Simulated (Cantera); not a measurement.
Input: 1 mol CHF₃, 0.093 mol F₂, held at 3152 °C and 380 Pa.

These are equilibrium values from Cantera (NASA tables, ideal gas, pure condensed phases), not measurements of a reactor. The numbers say what is thermodynamically allowed, not how fast it happens.

```csv
species,before,after
HF,0.101,0.601
CF₄,<1e-9,0.278
CF₂,0.000253,0.0759
F,0.609,0.0413
C,0.0858,4.44e-9
C₂,0.0165,<1e-9
C₃,0.0279,3.72e-9
H,0.130,2.57e-6
CF,0.0283,0.000167
CF₃,1.44e-8,0.00372
C₂H,0.000243,<1e-9
C₅,5.52e-5,<1e-9
C₄,5.16e-5,<1e-9
CH,2.09e-5,<1e-9
H₂,0.000262,1.38e-8
"C(graphite), mol",0,0.406
```
Gas species are given as mole fractions.

Question: Which change was made?
A. CHF₃ replaced by CH₂F₂
B. temperature from 3152 °C to 1700 °C
C. temperature from 3152 °C to 1377 °C
D. F₂ from 0.093 to 1.3 mol

Answer: B, temperature from 3152 °C to 1700 °C. Gases not in the tables: C₂F₆ and larger saturated fluorocarbons
